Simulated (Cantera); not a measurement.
## Adiabatic ignition

An adiabatic, constant-volume homogeneous reactor starts with C₂H₄ : O₂ : N₂ = 1 : 3.66 : 13.8 (molar parts), at 1548 K and 15.8 atm.

Cantera simulation using GRI-Mech 3.0 (53 species, 325 reactions); the numbers are that mechanism's predictions, not measurements. GRI-Mech 3.0 was tuned for natural gas; its chemistry of ethylene as a main component is partial and can be far from experiment. The pressure lies above the range GRI-Mech 3.0 was tuned for (to about 10 atm). Above 3000 K some thermodynamic fits are extrapolated.

| t (s) | T (K) | P (bar) | x C₂H₄ | x O₂ | x CH₃ | x NO₂ | x C₂H |
|---|---|---|---|---|---|---|---|
| 9.00e-6 | 3193 | 34.1 | <1e-12 | 0.0443 | <1e-12 | 8.70e-6 | <1e-12 |
| 2.52e-5 | 3175 | 33.9 | <1e-12 | 0.0396 | <1e-12 | 2.23e-5 | <1e-12 |
| 7.08e-5 | 3165 | 33.8 | <1e-12 | 0.0372 | <1e-12 | 2.88e-5 | <1e-12 |
| 0.000199 | 3165 | 33.8 | <1e-12 | 0.0370 | <1e-12 | 2.92e-5 | <1e-12 |
| 0.000557 | 3165 | 33.8 | <1e-12 | 0.0370 | <1e-12 | 2.92e-5 | <1e-12 |
| 0.00156 | 3165 | 33.8 | <1e-12 | 0.0370 | <1e-12 | 2.92e-5 | <1e-12 |
| 0.00439 | 3165 | 33.8 | <1e-12 | 0.0370 | <1e-12 | 2.92e-5 | <1e-12 |
| 0.0123 | 3165 | 33.8 | <1e-12 | 0.0370 | <1e-12 | 2.92e-5 | <1e-12 |
| 0.0345 | 3165 | 33.8 | <1e-12 | 0.0370 | <1e-12 | 2.92e-5 | <1e-12 |
| 0.0969 | 3165 | 33.8 | <1e-12 | 0.0370 | <1e-12 | 2.92e-5 | <1e-12 |
| 0.272 | 3165 | 33.8 | <1e-12 | 0.0370 | <1e-12 | 2.92e-5 | <1e-12 |
| 0.762 | 3165 | 33.8 | <1e-12 | 0.0370 | <1e-12 | 2.92e-5 | <1e-12 |
| 2.14 | 3165 | 33.8 | <1e-12 | 0.0370 | <1e-12 | 2.92e-5 | <1e-12 |
| 6.00 | 3165 | 33.8 | <1e-12 | 0.0370 | <1e-12 | 2.92e-5 | <1e-12 |
x: mole fraction; the columns are a selection and need not sum to one.

* **time of steepest temperature rise**: 3.38 µs
* **temperature at 6.00 s**: 3165 K
* **equilibrium temperature**: 3165 K
* **x(C₂H₄) at 6.00 s**: <1e-12 (gas-phase equilibrium <1e-12)
* **x(O₂) at 6.00 s**: 0.0370 (gas-phase equilibrium 0.0370)
* **x(CH₃) at 6.00 s**: <1e-12 (gas-phase equilibrium <1e-12)
